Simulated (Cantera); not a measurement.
Mixture: C₂H₄ : O₂ : N₂ = 1 : 7.5 : 28.2 (molar parts), at 450 Torr, adiabatic and at constant volume. Ignition delay is the time to a rise of 400 K.

Cantera simulation using GRI-Mech 3.0 (53 species, 325 reactions); the numbers are that mechanism's predictions, not measurements. GRI-Mech 3.0 was tuned for natural gas; its chemistry of ethylene as a main component is partial and can be far from experiment.

What does this change do: constant pressure in place of constant volume?


| quantity | before | after |
|---|---|---|
| delay at 1150 K | 0.809 ms | 0.856 ms |
| delay at 1225 K | 0.327 ms | 0.351 ms |
| delay at 1300 K | 0.187 ms | 0.201 ms |
| delay at 1375 K | 0.123 ms | 0.133 ms |
| delay at 1450 K | 86.9 µs | 94.5 µs |
| delay at 1525 K | 64.5 µs | 70.8 µs |
| delay at 1600 K | 49.6 µs | 55.1 µs |
| apparent activation energy between 1450 and 1600 K | 72 kJ/mol | 69 kJ/mol |

What does this change do: O2 7.5 to 10 parts?


| quantity | before | after |
|---|---|---|
| delay at 1150 K | 0.809 ms | 0.700 ms |
| delay at 1225 K | 0.327 ms | 0.304 ms |
| delay at 1300 K | 0.187 ms | 0.178 ms |
| delay at 1375 K | 0.123 ms | 0.118 ms |
| delay at 1450 K | 86.9 µs | 84.1 µs |
| delay at 1525 K | 64.5 µs | 62.8 µs |
| delay at 1600 K | 49.6 µs | 48.5 µs |
| apparent activation energy between 1450 and 1600 K | 72 kJ/mol | 71 kJ/mol |
